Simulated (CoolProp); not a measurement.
The fluid at 382.91 K and 3.78 MPa expands adiabatically to 1.14 MPa with isentropic efficiency 0.8. The same conditions are run with several fluids, on thermodynamics alone (safety and materials aside).

Values from CoolProp's reference Helmholtz-energy equation of state of each fluid (CHF3 (R23): Penoncello 2003; oxygen: Schmidt 1985; hydrogen sulfide: Lemmon 2006; R1132(E): Akasaka 2024; R407C: Lemmon 2003). Blends and air are pseudo-pure fits.

Question: Rank CHF3 (R23), oxygen, hydrogen sulfide, R1132(E), R407C by work (kJ/kg), highest first.

Answer: oxygen (80.3), hydrogen sulfide (67.1), R1132(E) (36.5), CHF3 (R23) (35.6), R407C (25.6)

```tsv
fluid	final temperature (K)	final density (kg/m³)
CHF3 (R23)	323.5	31.8
oxygen	293.5	15.1
hydrogen sulfide	295.3	17.5
R1132(E)	325.5	30.1
R407C	328.6	41.8
```

Above 300 K oxygen's equation is extrapolated.
